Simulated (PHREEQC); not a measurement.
Part of a PHREEQC output (ion-association model, wateq4f.dat) (species under 1e-09 mol/kgw left out):

```
Initial solution 1.

-----------------------------Solution composition------------------------------

	Elements           Molality       Moles

	B                 1.300e-02   1.300e-02
	C(4)              9.900e-04   9.900e-04
	Cl                3.200e-04   3.200e-04
	Na                2.300e-03   2.300e-03

----------------------------Description of solution----------------------------

                                       pH  =   8.176      Charge balance
                                       pe  =   4.000
                        Activity of water  =   1.000
                 Ionic strength (mol/kgw)  =   2.306e-03
                       Mass of water (kg)  =   1.000e+00
                 Total alkalinity (eq/kg)  =   1.980e-03
                       Total CO2 (mol/kg)  =   9.900e-04
                       Temperature (°C)  =  20.00
                  Electrical balance (eq)  =  -2.466e-13
 Percent error, 100*(Cat-|An|)/(Cat+|An|)  =  -0.00
                               Iterations  =   6
                                  Total H  = 1.110514e+02
                                  Total O  = 5.554817e+01

----------------------------Distribution of species----------------------------

                                               Log       Log       Log    mole V
   Species          Molality    Activity  Molality  Activity     Gamma  cm³/mol

   OH-             1.073e-06   1.017e-06    -5.969    -5.992    -0.023     (0)
   H+              7.006e-09   6.671e-09    -8.155    -8.176    -0.021      0.00
   H2O             5.551e+01   9.997e-01     1.744    -0.000     0.000     18.05
B             1.300e-02
   H3BO3           1.200e-02   1.201e-02    -1.921    -1.920     0.000     (0)
   H2BO3-          9.964e-04   9.442e-04    -3.002    -3.025    -0.023     (0)
C(4)          9.900e-04
   HCO3-           9.668e-04   9.182e-04    -3.015    -3.037    -0.022     (0)
   CO2             1.475e-05   1.476e-05    -4.831    -4.831     0.000     (0)
   CO3-2           7.124e-06   5.797e-06    -5.147    -5.237    -0.090     (0)
   NaHCO3          1.126e-06   1.127e-06    -5.948    -5.948     0.000     (0)
   NaCO3-          1.919e-07   1.822e-07    -6.717    -6.739    -0.022     (0)
Cl            3.200e-04
   Cl-             3.200e-04   3.035e-04    -3.495    -3.518    -0.023     (0)
Na            2.300e-03
   Na+             2.299e-03   2.182e-03    -2.639    -2.661    -0.023     (0)
   NaHCO3          1.126e-06   1.127e-06    -5.948    -5.948     0.000     (0)
   NaCO3-          1.919e-07   1.822e-07    -6.717    -6.739    -0.022     (0)

------------------------------Saturation indices-------------------------------

  Phase               SI** log IAP   log K(293 K,   1 atm)

  CO2(g)           -3.42     -4.83   -1.41  CO2
  H2(g)           -24.35    -27.48   -3.13  H2
  H2O(g)           -1.64     -0.00    1.64  H2O
  Halite           -7.75     -6.18    1.57  NaCl
  Nahcolite        -5.10     -5.70   -0.59  NaHCO3
  Natron           -9.05    -10.56   -1.51  Na2CO3:10H2O
  O2(g)           -36.21    -39.06   -2.85  O2
  Thermonatrite   -10.72    -10.56    0.16  Na2CO3:H2O
  Trona           -15.69    -16.26   -0.57  NaHCO3:Na2CO3:2H2O

**For a gas, SI = log10(fugacity). Fugacity = pressure * phi / 1 atm.
  For ideal gases, phi = 1.
```

**Question.** What share of the C does its main species hold, and what mean charge does dissolved C carry?

**Answer.** HCO3- holds 98 % of the C; over all its species the charge per C is -0.99.

This is a speciation only: nothing precipitates in the calculation. Rows of some solids may be left out of the saturation table. The pe isn't typed and stays at its default of 4, so the indices of metals, sulfur and redox gases mean little.
